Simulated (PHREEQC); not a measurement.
Part of a PHREEQC output (ion-association model, wateq4f.dat) (species under 1e-09 mol/kgw left out):

```
Initial solution 1.

-----------------------------Solution composition------------------------------

	Elements           Molality       Moles

	F                 1.935e-01   1.935e-01
	N(-3)             4.200e-02   4.200e-02
	Si                2.100e-02   2.100e-02
	Tma               5.500e-03   5.500e-03

----------------------------Description of solution----------------------------

                                       pH  =   2.369      Charge balance
                                       pe  =   4.000
                        Activity of water  =   0.998
                 Ionic strength (mol/kgw)  =   7.361e-02
                       Mass of water (kg)  =   1.000e+00
                 Total alkalinity (eq/kg)  =  -1.460e-01
                       Temperature (°C)  =  25.00
                  Electrical balance (eq)  =   1.096e-13
 Percent error, 100*(Cat-|An|)/(Cat+|An|)  =   0.00
                               Iterations  =   9
                                  Total H  = 1.112424e+02
                                  Total O  = 5.550622e+01

----------------------------Distribution of species----------------------------

                                               Log       Log       Log    mole V
   Species          Molality    Activity  Molality  Activity     Gamma  cm³/mol

   H+              5.108e-03   4.280e-03    -2.292    -2.369    -0.077      0.00
   H2O             5.551e+01   9.977e-01     1.744    -0.001     0.000     18.07
F             1.935e-01
   HF              4.472e-02   4.548e-02    -1.350    -1.342     0.007     (0)
   SiF6-2          2.100e-02   8.696e-03    -1.678    -2.061    -0.383     (0)
   F-              9.032e-03   7.085e-03    -2.044    -2.150    -0.105     (0)
   H2F2            5.300e-03   5.390e-03    -2.276    -2.268     0.007     (0)
   HF2-            1.576e-03   1.236e-03    -2.802    -2.908    -0.105     (0)
N(-3)         4.200e-02
   NH4+            4.200e-02   3.355e-02    -1.377    -1.474    -0.098     (0)
   NH3             4.466e-09   4.466e-09    -8.350    -8.350     0.000     (0)
Si            2.100e-02
   SiF6-2          2.100e-02   8.696e-03    -1.678    -2.061    -0.383     (0)
Tma           5.500e-03
   Tma+            5.500e-03   4.349e-03    -2.260    -2.362    -0.102     (0)

------------------------------Saturation indices-------------------------------

  Phase               SI** log IAP   log K(298 K,   1 atm)

  Chalcedony       -6.32     -9.87   -3.55  SiO2
  Cristobalite     -6.28     -9.87   -3.59  SiO2
  H2(g)           -12.74    -15.89   -3.15  H2
  H2O(g)           -1.51     -0.00    1.51  H2O
  NH3(g)          -10.12     -8.35    1.77  NH3
  O2(g)           -57.72    -60.61   -2.89  O2
  Quartz           -5.89     -9.87   -3.98  SiO2
  Silicagel        -6.85     -9.87   -3.02  SiO2
  SiO2(a)          -7.16     -9.87   -2.71  SiO2

**For a gas, SI = log10(fugacity). Fugacity = pressure * phi / 1 atm.
  For ideal gases, phi = 1.
```

### Question
What share of the F does its main species hold, and what mean charge does dissolved F carry?

### Answer
SiF6-2 holds 65 % of the F; over all its species the charge per F is -0.27.

This is a speciation only: nothing precipitates in the calculation. Species that the database lacks are ignored. (CH3)4N+ isn't in the database: it is added as a free cation with an ion size of 4 Å. wateq4f.dat counts part of the HF as a dimer, H2F2, which phreeqc.dat doesn't know; its constant is uncertain. SiF6-2 is the database's only silicon fluoride. Rows of some solids may be left out of the saturation table. The pe isn't typed and stays at its default of 4, so the indices of metals, sulfur and redox gases mean little.
